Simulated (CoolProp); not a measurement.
Properties of CF3OCH3 (HFE-143m) along the isobar 0.748 MPa (Tc = 377.9 K, pc = 3.645 MPa, ω = 0.289).

Values from CoolProp's reference Helmholtz-energy equation of state, Akasaka 2012.

```tsv
T (K)	phase	cp (kJ/(kg K))	cv (kJ/(kg K))	speed of sound (m/s)	Joule-Thomson coefficient (K/MPa)	fugacity coefficient
279.4	liquid	1.410	0.9574	585.9	-0.1622	0.3913
295	liquid	1.460	0.9774	516.9	-0.06673	0.6149
310.7	gas	1.160	0.9444	144.1	24.23	0.8492
326.3	gas	1.111	0.9387	152.2	19.41	0.8737
341.9	gas	1.102	0.9512	159.2	16.22	0.8931
357.5	gas	1.105	0.9684	165.4	13.84	0.9088
373.1	gas	1.114	0.9876	171.0	11.97	0.9217
388.8	gas	1.128	1.008	176.3	10.45	0.9324
404.4	gas	1.143	1.029	181.2	9.221	0.9413
420	gas	1.160	1.050	185.8	8.201	0.9488
```
